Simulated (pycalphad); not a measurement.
CALPHAD calculation (pycalphad, COST 507 light-alloy database (1999)), 1 atm. No gas phase is included, though pure Mg would boil below 1650 K. These are 1990s assessments: newer ones move some temperatures and phases. Diffusion is slow at the low end, where real alloys seldom reach equilibrium.

Molar enthalpy of Mg-1.116Si-2.164Cu (wt.%) in equilibrium (SER reference):

```tsv
T (K)	H (kJ/mol)	phases
1650	50.70	LIQUID
1570	47.96	LIQUID
1490	45.22	LIQUID
1410	42.48	LIQUID
1330	39.75	LIQUID
1250	37.01	LIQUID
1170	34.27	LIQUID
1090	31.54	LIQUID
1010	28.80	LIQUID
970	27.44	LIQUID
930	26.07	LIQUID
850	15.54	HCP_A3 + LIQUID + MG2SI
770	12.60	HCP_A3 + LIQUID + MG2SI
730	10.88	HCP_A3 + MG2SI + CUMG2
690	9.70	HCP_A3 + MG2SI + CUMG2
610	7.41	HCP_A3 + MG2SI + CUMG2
530	5.19	HCP_A3 + MG2SI + CUMG2
450	3.03	HCP_A3 + MG2SI + CUMG2
370	0.94	HCP_A3 + MG2SI + CUMG2
```

Cooling from 930 K to 730 K, across the freezing range, releases 15.2 kJ/mol, or 616 J/g. The slope is 34 J/(mol K) in the liquid and 29 J/(mol K) just below the solidus, where it includes any heat of precipitation. Liquidus 909 K, solidus 752 K. Changes were sought between steps of 40 K, so a narrower field can be missed.

Database names, with the compositions (at.%) that they take in these runs: MG2SI: Mg 67 Si 33; CUMG2: Mg 67 Cu 33. HCP_A3 is hcp.
